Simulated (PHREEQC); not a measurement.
Part of a PHREEQC output (ion-association model, phreeqc.dat) (species under 1e-09 mol/kgw left out):

```
Initial solution 1.

-----------------------------Solution composition------------------------------

	Elements           Molality       Moles

	Br                1.300e-02   1.300e-02
	Cl                1.000e-02   1.000e-02
	K                 2.300e-02   2.300e-02
	Mg                2.200e-03   2.200e-03
	S(6)              2.200e-03   2.200e-03

----------------------------Description of solution----------------------------

                                       pH  =   6.314      Charge balance
                                       pe  =   4.000
    Specific Conductance (µS/cm,  70°C)  = 7412
                        Density (g/cm³)  =   0.98173
                               Volume (L)  =   1.02121
                        Activity of water  =   0.999
                 Ionic strength (mol/kgw)  =   2.958e-02
                       Mass of water (kg)  =   1.000e+00
                 Total alkalinity (eq/kg)  =   4.255e-16
                       Temperature (°C)  =  70.00
                           Pressure (atm)  = 50.00
                  Electrical balance (eq)  =   1.322e-13
 Percent error, 100*(Cat-|An|)/(Cat+|An|)  =   0.00
                               Iterations  =   4
                                  Total H  = 1.110124e+02
                                  Total O  = 5.551502e+01

----------------------------Distribution of species----------------------------

                                               Log       Log       Log    mole V
   Species          Molality    Activity  Molality  Activity     Gamma  cm³/mol

   H+              5.605e-07   4.848e-07    -6.251    -6.314    -0.063      0.00
   OH-             4.159e-07   3.463e-07    -6.381    -6.461    -0.080     -4.17
   H2O             5.551e+01   9.992e-01     1.744    -0.000     0.000     18.38
Br            1.300e-02
   Br-             1.300e-02   1.077e-02    -1.886    -1.968    -0.082     25.19
Cl            1.000e-02
   Cl-             1.000e-02   8.345e-03    -2.000    -2.079    -0.079     17.98
K             2.300e-02
   K+              2.276e-02   1.897e-02    -1.643    -1.722    -0.079     10.12
   KSO4-           2.364e-04   1.998e-04    -3.626    -3.699    -0.073     34.20
Mg            2.200e-03
   Mg+2            1.762e-03   9.151e-04    -2.754    -3.039    -0.285    -22.66
   MgSO4           4.378e-04   4.408e-04    -3.359    -3.356     0.003      6.97
   MgOH+           2.724e-07   2.321e-07    -6.565    -6.634    -0.070     (0)
S(6)          2.200e-03
   SO4-2           1.526e-03   7.680e-04    -2.817    -3.115    -0.298     16.40
   MgSO4           4.378e-04   4.408e-04    -3.359    -3.356     0.003      6.97
   KSO4-           2.364e-04   1.998e-04    -3.626    -3.699    -0.073     34.20
   HSO4-           1.279e-07   1.072e-07    -6.893    -6.970    -0.077     41.44

------------------------------Saturation indices-------------------------------

  Phase               SI** log IAP   log K(343 K,  50 atm)

  H2(g)           -20.81    -23.97   -3.16  H2
  H2O(g)           -0.50     -0.00    0.50  H2O
  O2(g)           -28.75    -31.86   -3.11  O2
  Sylvite          -4.90     -3.80    1.10  KCl

**For a gas, SI = log10(fugacity). Fugacity = pressure * phi / 1 atm.
  For ideal gases, phi = 1.
```

What share of the S does its main species hold, and what mean charge does dissolved S carry?

SO4-2 holds 69 % of the S; over all its species the charge per S is -1.49.

No solid was allowed to form. Complexes and solids missing from the database can't appear. Under pressure, the constants of complexes without a molar volume in the database are unreliable. Constants without temperature data keep their 25 °C values here. Rows of some solids may be left out of the saturation table. The pe isn't typed and stays at its default of 4, so the indices of metals, sulfur and redox gases mean little. Solids whose constants lack an enthalpy keep their 25 °C log K in the table. Solids without a molar volume get a wrong pressure term in the table.
